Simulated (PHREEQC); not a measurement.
Part of a PHREEQC output (ion-association model, phreeqc.dat) (species under 1e-09 mol/kgw left out):

```
Initial solution 1.

-----------------------------Solution composition------------------------------

	Elements           Molality       Moles

	K                 2.100e-03   2.100e-03
	P                 2.100e-03   2.100e-03
	S(6)              3.600e-04   3.600e-04
	Si                2.200e-04   2.200e-04

----------------------------Description of solution----------------------------

                                       pH  =   3.269      Charge balance
                                       pe  =   4.000
    Specific Conductance (µS/cm,  20°C)  = 400
                        Density (g/cm³)  =   0.99844
                               Volume (L)  =   1.00191
                        Activity of water  =   1.000
                 Ionic strength (mol/kgw)  =   3.008e-03
                       Mass of water (kg)  =   1.000e+00
                 Total alkalinity (eq/kg)  =  -7.200e-04
                       Temperature (°C)  =  20.00
                  Electrical balance (eq)  =   1.823e-12
 Percent error, 100*(Cat-|An|)/(Cat+|An|)  =   0.00
                               Iterations  =   9
                                  Total H  = 1.110182e+02
                                  Total O  = 5.551694e+01

----------------------------Distribution of species----------------------------

                                               Log       Log       Log    mole V
   Species          Molality    Activity  Molality  Activity     Gamma  cm³/mol

   H+              5.688e-04   5.383e-04    -3.245    -3.269    -0.024      0.00
   H2O             5.551e+01   9.999e-01     1.744    -0.000     0.000     18.05
K             2.100e-03
   K+              2.096e-03   1.974e-03    -2.679    -2.705    -0.026      8.86
   KSO4-           3.648e-06   3.442e-06    -5.438    -5.463    -0.025     33.98
P             2.100e-03
   H2PO4-          1.962e-03   1.851e-03    -2.707    -2.733    -0.025     33.34
   H3PO4           1.380e-04   1.381e-04    -3.860    -3.860     0.000     47.12
   HPO4-2          2.623e-07   2.075e-07    -6.581    -6.683    -0.102      6.94
S(6)          3.600e-04
   SO4-2           3.428e-04   2.711e-04    -3.465    -3.567    -0.102     13.88
   HSO4-           1.353e-05   1.275e-05    -4.869    -4.894    -0.026     39.93
   KSO4-           3.648e-06   3.442e-06    -5.438    -5.463    -0.025     33.98
Si            2.200e-04
   H4SiO4          2.200e-04   2.202e-04    -3.658    -3.657     0.000     52.53

------------------------------Saturation indices-------------------------------

  Phase               SI** log IAP   log K(293 K,   1 atm)

  Chalcedony       -0.05     -3.66   -3.61  SiO2
  H2(g)           -14.58    -17.67   -3.09  H2
  H2O(g)           -1.63     -0.00    1.63  H2O
  O2(g)           -55.84    -58.69   -2.85  O2
  Quartz            0.40     -3.66   -4.06  SiO2
  SiO2(a)          -0.90     -3.66   -2.75  SiO2

**For a gas, SI = log10(fugacity). Fugacity = pressure * phi / 1 atm.
  For ideal gases, phi = 1.
```

Question: What share of the P does its main species hold, and what mean charge does dissolved P carry?

Answer: H2PO4- holds 93 % of the P; over all its species the charge per P is -0.93.

Precipitation was switched off in this run. The solution is supersaturated, for example in Quartz (slow to form), so a real one may precipitate; this is no full list. Complexes and solids missing from the database can't appear. Rows of some solids may be left out of the saturation table. The pe isn't typed and stays at its default of 4, so the indices of metals, sulfur and redox gases mean little.
